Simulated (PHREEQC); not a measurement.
**Sulfide liquor (model solution)**

Solution (20 °C): 0.091 mol/kgw NH4HS and 3e-06 mol/kgw MnCl2. Closed to the air; pH follows from the charge balance.

Computed with PHREEQC (ion-association model, wateq4f.dat).

Question: Give the saturation index SI = log(IAP/K) of Pyrochroite (Mn(OH)2), MnS(Green) (MnS), before anything precipitates. Which could form?

Answer: Pyrochroite -4.71; MnS(Green) -2.75. All of them are undersaturated. (pH 8.20.)

A positive SI says that a solid can form, not how fast.
